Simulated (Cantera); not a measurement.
Cantera run, input and output.

```python
import numpy as np
import cantera as ct

gas = ct.Solution("gri30.yaml")
gas.TPX = 1175, 73000, {'C2H6': 0.0079, 'O2': 0.0087, 'N2': 1}
reactor = ct.IdealGasConstPressureReactor(gas, energy="off", clone=False)
net = ct.ReactorNet([reactor])
net.rtol, net.atol = 1e-08, 1e-18
show = ['C2H6', 'O2', 'C2H2', 'NO', 'C2H4']
times = np.geomspace(1e-05, 30, 11)

steps = ct.SolutionArray(gas, extra=["t"])
rows = []
print(f"{'t/s':>10s}{'T/K':>9s}{'P/Pa':>11s}" + "".join(f"{s:>11s}" for s in show))
for t in times:
    while net.time < t:
        t_next = net.step()
        steps.append(gas.state, t=t_next)
    rows.append([np.interp(t, steps.t, y) for y in (steps.T, steps.P, *steps(*show).X.T)])
    print(f"{t:10.3e}{rows[-1][0]:9.1f}{rows[-1][1]:11.4g}" + "".join(f"{x:11.3e}" for x in rows[-1][2:]))
rate = np.gradient(steps.T, steps.t)
print("integrator steps:", len(steps.t))
if steps.T.max() > steps.T[0] + 200:
    print(f"time of steepest temperature rise: {steps.t[rate.argmax()]:.4e} s")
gas.TPX = 1175, 73000, {'C2H6': 0.0079, 'O2': 0.0087, 'N2': 1}
gas.equilibrate("TP")
print(f"equilibrium (TP): T = {gas.T:.1f} K  " + "  ".join(f"{s} {gas[s].X[0]:.3e}" for s in show))
```

Result:

```
       t/s      T/K       P/Pa       C2H6         O2       C2H2         NO       C2H4
 1.000e-05   1175.0    7.3e+04  7.771e-03  8.558e-03  1.160e-18  5.530e-23  7.328e-11
 4.443e-05   1175.0    7.3e+04  7.771e-03  8.558e-03  4.020e-16  4.697e-21  4.708e-09
 1.974e-04   1175.0    7.3e+04  7.770e-03  8.558e-03  3.169e-13  7.678e-19  3.104e-07
 8.773e-04   1175.0    7.3e+04  7.750e-03  8.554e-03  5.335e-10  7.825e-16  1.718e-05
 3.898e-03   1175.0    7.3e+04  6.745e-03  8.357e-03  1.737e-06  2.364e-12  9.333e-04
 1.732e-02   1175.0    7.3e+04  4.533e-04  3.942e-03  3.338e-04  1.047e-09  3.897e-03
 7.696e-02   1175.0    7.3e+04  4.963e-05  7.141e-04  9.251e-04  1.657e-09  1.463e-03
 3.420e-01   1175.0    7.3e+04  1.237e-05  1.763e-04  1.305e-03  1.039e-09  7.341e-04
 1.519e+00   1175.0    7.3e+04  3.352e-06  4.519e-05  1.533e-03  7.736e-10  4.190e-04
 6.752e+00   1175.0    7.3e+04  9.750e-07  9.559e-06  1.640e-03  6.576e-10  2.885e-04
 3.000e+01   1175.0    7.3e+04  3.962e-07  9.863e-07  1.674e-03  5.588e-10  2.459e-04
integrator steps: 1867
equilibrium (TP): T = 1175.0 K  C2H6 8.124e-17  O2 1.661e-19  C2H2 8.691e-14  NO 1.590e-13  C2H4 2.479e-14
```

Detailed kinetics in Cantera: GRI-Mech 3.0 (53 species, 325 reactions).
